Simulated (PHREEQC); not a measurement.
**Acid mine or pickling water: an equilibrium model**

Synthetic water in mg/L, 55 °C, pH 2.44, pe 12.2:

```tsv
constituent	mg/L
Na	88.4
K	278
Ca	70.1
Mg	33.7
Cl	19.7
S(6) as SO4	1290
Al	39.3
Zn	0.597
Fe(3)	0.575
```

Na is adjusted to close the charge balance.
Valence states are taken as typed.

Equilibrium calculation in PHREEQC: ion-association model, phreeqc.dat.

Problem. Give the saturation index SI = log(IAP/K) of Gibbsite (Al(OH)3), Hematite (Fe2O3), Goethite (FeOOH), Jarosite-K (KFe3(SO4)2(OH)6), Al(OH)3(a) (Al(OH)3), Gypsum (CaSO4:2H2O), before anything precipitates. Which could form?

Solution. Gibbsite -3.52; Hematite +6.57; Goethite +2.22; Jarosite-K -2.36; Al(OH)3(a) -5.96; Gypsum -0.99. Supersaturated: Hematite, Goethite. (pH 2.44.)

Constants without temperature data keep their 25 °C values here.
